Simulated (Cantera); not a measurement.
Feed: 1 mol Si, 0.57 mol CO2, 150 mol N2.

Method: chemical equilibrium by Gibbs-energy minimisation in Cantera with the NASA 1993 tables (ideal gas, pure condensed phases). Candidate condensed phases: C, Si, SiC, SiO2, Si2N2O, Si3N4; 34 gas species. N2 is the only nitrogen source here; it is nearly inert below about 1500 K, so the nitride shown seldom forms there in practice. Mutual solubility and eutectic melting of coexisting phases are not modelled. The tables hold silica as quartz up to 1696 K and as liquid above; real silica turns to tridymite and cristobalite and melts near 1996 K. Equilibrium is a limit: real reactors are often held back by kinetics, nucleation or transport.

Stable condensed phases, one row left out:

```
T in °C \ P in Pa
            0.10       1      10     100    1000   10000  100000 1000000
   1252        A       B       B       C       D       E       E       E
   1152        B       B       C       D       E       E       E       E
   1102        B       B       D       E       E       E       E       E
   1052        B       C       D       E       E       E       E       E
   1002        C       D       E       E       E       E       E       E
    952        D       D       E       E       E       E       E       E
    902        D       E       E       E       E       E       E       F
    852        E       E       E       E       E       E       E       F
    802        E       E       E       E       E       E       F       F
    752        E       E       E       E       E       F       F       F
```

A: gas only; B: SiC; C: SiC + Si2N2O; D: Si2N2O; E: SiO2 + Si2N2O; F: C + SiO2 + Si2N2O.

Give the row for 1202 °C.

0.10: SiC; 1: SiC; 10: SiC; 100: Si2N2O; 1000: SiO2 + Si2N2O; 10000: SiO2 + Si2N2O; 100000: SiO2 + Si2N2O; 1000000: SiO2 + Si2N2O.
